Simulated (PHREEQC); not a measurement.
# Buffer with alkaline etch or developer

Solution A (0.01 mol/kgw H3PO4, 0.035 mol/kgw Na2CO3 and 0.00019 mol/kgw KCl) is mixed with solution B (37 mmol/kgw KOH and 0.99 mmol/kgw H4SiO4) at 25 °C; shares are by mass of water, 1 kg in all. Oxygen alone is held at its pressure in air (log pO2 = -0.68). CO2 from the air is kept out. Nothing may precipitate in this run.

Equilibrium calculation in PHREEQC: ion-association model, phreeqc.dat.

```csv
share of solution B,pH,HPO4-2 (mol/kgw),H3SiO4- (mol/kgw),HCO3- (mol/kgw),CO3-2 (mol/kgw)
0,9.74,0.00943,0,0.0197,0.00998
0.1,9.95,0.00847,6.26e-5,0.0143,0.0117
0.2,10.22,0.00746,0.000150,0.00900,0.0136
0.3,10.62,0.00631,0.000262,0.00405,0.0152
0.4,11.23,0.00458,0.000376,0.00101,0.0155
0.5,11.68,0.00280,0.000462,0.000319,0.0137
0.6,11.95,0.00169,0.000531,0.000146,0.0115
0.7,12.13,0.00101,0.000592,7.67e-5,0.00896
0.8,12.27,0.000566,0.000646,4.01e-5,0.00624
0.9,12.38,0.000248,0.000697,1.70e-5,0.00328
1,12.47,0,0.000745,0,0
```

Species that the database lacks are ignored.
